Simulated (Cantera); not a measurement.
Standard-state values (1 bar) from the NASA 1993 polynomials, evaluated with Cantera. Values are per mole of reaction as written; species without (g) are pure solids or liquids, kept so even where they would boil at 1 bar.

Between 550 and 800 K, where is each reaction favourable under standard conditions?
- HgO + NO(g) ⇌ NO2(g) + Hg
- 3 Hg + 2 NO2(g) ⇌ 3 HgO + N2O(g)


- HgO + NO(g) ⇌ NO2(g) + Hg: ΔG° is 15 kJ at 550 K and 9 kJ at 800 K; it stays positive (K < 1). ΔH° is 28 kJ and ΔS° 24 J/K at 800 K.
- 3 Hg + 2 NO2(g) ⇌ 3 HgO + N2O(g): ΔG° is -108 kJ at 550 K and -44 kJ at 800 K; it stays negative (K > 1). ΔH° is -243 kJ and ΔS° -248 J/K at 800 K.
